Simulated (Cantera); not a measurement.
Predominance diagram of Li at 1550 K against the partial pressures of O₂ and Cl₂ (log10, bar). Source: NASA polynomial tables (part measured, part estimated), evaluated in Cantera. Candidates: Li(l), LiCl(l), Li₂O(s). Only these pure phases compete in this equilibrium. Not in the tables: the peroxide.

```
log p(Cl₂) \ log p(O₂)
        columns: -11, -10.2, -9.4, -8.6, -7.9, -7.1, -6.3, -5.5, -4.7, -3.9, -3.1, -2.4, -1.6, -0.8, 0
      0  A A A A A A A A A A A A A A A
   -0.8  A A A A A A A A A A A A A A A
   -1.6  A A A A A A A A A A A A A A A
   -2.5  A A A A A A A A A A A A A A A
   -3.3  A A A A A A A A A A A A A A A
   -4.1  A A A A A A A A A A A A A A A
   -4.9  A A A A A A A A A A A A A A A
   -5.7  A A A A A A A A A A A A A A A
   -6.5  A A A A A A A A A A A A A A A
   -7.4  A A A A A A A A A A A A A A B
   -8.2  A A A A A A A A A A A A B B B
     -9  A A A A A A A A A A B B B B B
```

A: LiCl(l); B: Li₂O(s).
